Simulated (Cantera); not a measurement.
A closed system holds: 1 mol Si3N4, a varied amount of H2O, held at 1330 Pa.

Method: chemical equilibrium by Gibbs-energy minimisation in Cantera with the NASA 1993 tables (ideal gas, pure condensed phases). Candidate condensed phases: H2O, Si, SiO2, Si2N2O, Si3N4; 35 gas species. Mutual solubility and eutectic melting of coexisting phases are not modelled. The tables hold silica as quartz up to 1696 K and as liquid above; real silica turns to tridymite and cristobalite and melts near 1996 K. The numbers say what is thermodynamically allowed, not how fast it happens.

Stable condensed phases, one row left out:

```
T in °C \ n(H2O) in mol
         0.26 0.36 0.49 0.69 0.95  1.3  1.8  2.6  3.6    5  6.9
   1850     A    A    A    A    A    A    A    A    B    B    B
   1775     A    A    A    A    A    A    A    A    B    B    B
   1700     A    A    A    A    A    A    A    A    B    B    B
   1625     A    A    A    A    A    A    A    A    B    B    B
   1475     C    C    C    C    C    C    D    E    B    B    B
   1400     F    F    F    F    F    F    E    E    E    E    B
   1325     F    F    F    F    F    F    E    E    E    E    B
   1250     F    F    F    F    F    F    E    E    E    E    B
   1175     F    F    F    F    F    F    E    E    E    E    B
   1100     F    F    F    F    F    F    E    E    E    E    B
   1025     F    F    F    F    F    F    E    E    E    E    B
    950     F    F    F    F    F    F    E    E    E    E    B
    875     F    F    F    F    F    F    E    E    E    E    B
```

A: Si; B: SiO2; C: Si + Si2N2O + Si3N4; D: Si2N2O; E: SiO2 + Si2N2O; F: Si2N2O + Si3N4.

### Question
Give the row for 1550 °C.

### Answer
0.26: Si + Si2N2O; 0.36: Si + Si2N2O; 0.49: Si + Si2N2O; 0.69: Si + Si2N2O; 0.95: Si + Si2N2O; 1.3: Si + Si2N2O; 1.8: Si2N2O; 2.6: Si2N2O; 3.6: SiO2; 5: SiO2; 6.9: SiO2.
